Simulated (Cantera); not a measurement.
A Cantera script and what it prints.

```python
import numpy as np
import cantera as ct

gas_names = """
    C CH CH2 CH3 CH2OH CH3O CH4 CH3OH CN CO CO2 COOH C2 C2H CHCO,ketyl C2H2,acetylene C2H2,vinylidene
    CH2CO,ketene C2H3,vinyl CH3CN CH3CO,acetyl C2H4 C2H4O,ethylen CH3CHO,ethanal CH3COOH (HCOOH)2 C2H5
    C2H6 CH3OCH3 C2H5OH CCN CNC C2N2 C2O C3 C3H3,propargyl C3H4,allene C3H4,propyne C3H4,cyclo-
    C3H5,allyl C3H6,propylene C3H6,cyclo- C3H6O C3H7,n-propyl C3H7,i-propyl C3H8 C3H8O,1propanol
    C3H8O,2propanol C3O2 C4 C4H2 C4H4,1,3-cyclo- C4H6,butadiene C4H6,2-butyne C4H6,cyclo- C4H8,1-butene
    C4H8,cis2-buten C4H8,tr2-butene C4H8,isobutene C4H8,cyclo- (CH3COOH)2 C4H9,n-butyl C4H9,i-butyl
    C4H9,s-butyl C4H9,t-butyl C4H10,isobutane C4H10,n-butane C4N2 C5 C5H6,1,3cyclo- C5H8,cyclo-
    C5H10,1-pentene C5H10,cyclo- C5H11,pentyl C5H11,t-pentyl C5H12,n-pentane C5H12,i-pentane
    CH3C(CH3)2CH3 C6H2 C6H5,phenyl C6H5O,phenoxy C6H6 C6H5OH,phenol C6H10,cyclo- C6H12,1-hexene
    C6H12,cyclo- C6H13,n-hexyl C7H7,benzyl C7H8 C7H8O,cresol C7H14,1-heptene C7H15,n-heptyl
    C7H16,n-heptane C8H8,styrene C8H10,ethylbenz C8H16,1-octene C8H17,n-octyl C8H18,isooctane
    C8H18,n-octane C9H19,n-nonyl C10H8,naphthale C10H21,n-decyl C12H9,o-bipheny C12H10,bipheny H HCN HCO
    HCCN HNC HNCO HNO HNO2 HNO3 HO2 H2 HCHO,formaldehy HCOOH H2O H2O2 N NCO NH NH2 NH3 NH2OH NO NO2 NO3
    N2 N2H2 N2H4 N2O O OH O2 O3 Ti TiO TiO2
""".split()
cond_names = """
    C(gr) C6H6(L) C7H8(L) C8H18(L),n-octa H2O(s) H2O(L) Ti(a) Ti(b) Ti(L) TiC(s) TiC(L) TiN(s) TiN(L)
    TiO(a) TiO(b) TiO(L) TiO2(ru) TiO2(L) Ti2O3(a) Ti2O3(b) Ti2O3(L) Ti3O5(a) Ti3O5(b) Ti3O5(L) Ti4O7(s)
    Ti4O7(L)
""".split()


def load(file, names, dense=False):
    # The tables refer to 1 bar. Condensed volumes are neglected.
    table = {s.name: s for s in ct.Species.list_from_file(file)}
    out = []
    for n in names:
        d = dict(table[n].input_data)
        d["thermo"] = dict(d["thermo"], **{"reference-pressure": 1e5})
        if dense:
            d["equation-of-state"] = {"model": "constant-volume", "density": "1e6 g/cm^3"}
        out.append(ct.Species.from_dict(d))
    return out


gas = ct.Solution(thermo="ideal-gas", species=load("nasa_gas.yaml", gas_names))
cond = {s.name: ct.Solution(thermo="fixed-stoichiometry", species=[s], name=s.name)
        for s in load("nasa_condensed.yaml", cond_names, dense=True)}
atoms = {
    'Ti(NMe2)4': {'Ti': 1, 'C': 8, 'H': 24, 'N': 4},
    'H2O': {'H': 2, 'O': 1},
    'H2': {'H': 2},
}
top_T = {'C(gr)': 4500}  # K; cautious upper limits of use, not melting points


def equilibrate(T, P, feed):
    n = {}
    for name, mol in feed.items():
        for a, k in atoms[name].items():
            n[a] = n.get(a, 0.0) + k * mol
    gas.TPX = T, P, n
    mass = sum(n.values()) * gas.mean_molecular_weight
    gas.equilibrate("TP")
    valid = [c for c in cond.values() if c.min_temp <= T <= top_T.get(c.name, c.max_temp)]
    mix = ct.Mixture([(gas, mass / gas.mean_molecular_weight)] + [(c, 0.0) for c in valid])
    mix.T, mix.P = T, P
    mix.equilibrate("TP", solver="vcs", rtol=1e-11, max_steps=5000)
    return mix


results = []
feed = {'Ti(NMe2)4': 1, 'H2O': 0.27, 'H2': 3.9}  # mol
P = 64  # Pa
for T in [1075, 1125, 1175, 1225, 1275, 1325, 1375, 1425, 1475, 1525, 1575]:
    mix = equilibrate(T, P, feed)
    results.append((T, P, feed, dict(zip(mix.species_names, mix.species_moles))))

top = {s: max(r[3][s] / sum(r[3][g] for g in gas_names) for r in results) for s in gas_names}
cols = sorted((s for s in top if top[s] > 1e-05), key=lambda s: -top[s])[:5]
seen = [c for c in cond_names if any(r[3].get(c, 0) > 1e-12 for r in results)]
print("log10 of partial pressures in bar; condensed amounts in mol")
print(f"{'T/K':>10s}" + "".join(f"{s[:9]:>10s}" for s in cols + seen))
for T, P, feed, n in results:
    ng = sum(n[g] for g in gas_names)
    print(f"{T:10.4g}" + "".join(f"{np.log10(max(n[s] / ng * P / 1e5, 1e-99)):10.3f}" for s in cols)
          + "".join(f"{n.get(c, 0):10.4g}" for c in seen))
```

It prints:

```
log10 of partial pressures in bar; condensed amounts in mol
       T/K        H2        N2        CO         H       HCN     C(gr)    TiC(s)    TiN(s)
      1075    -3.239    -4.272    -5.016    -9.453    -8.555      7.73         0         1
      1125    -3.239    -4.272    -5.016    -8.972    -8.268      7.73         0         1
      1175    -3.239    -4.272    -5.016    -8.531    -8.006      7.73         0         1
      1225    -3.239    -4.272    -5.016    -8.126    -7.765     7.729         0         1
      1275    -3.251    -4.159    -5.028    -7.758    -7.493     6.729         1         0
      1325    -3.251    -4.159    -5.028    -7.412    -7.288     6.728         1         0
      1375    -3.251    -4.159    -5.028    -7.091    -7.099     6.728         1         0
      1425    -3.251    -4.159    -5.028    -6.792    -6.923     6.726         1         0
      1475    -3.251    -4.159    -5.028    -6.513    -6.759     6.725         1         0
      1525    -3.251    -4.160    -5.028    -6.252    -6.606     6.722         1         0
      1575    -3.252    -4.160    -5.029    -6.007    -6.463     6.719         1         0
```

These are equilibrium values from Cantera (NASA tables, ideal gas, pure condensed phases), not measurements of a reactor. The feed counts by its element totals alone. TiN, TiC: taken at fixed stoichiometry. Condensed phases not in the tables: solid solutions among these carbides, nitrides and lower oxides.
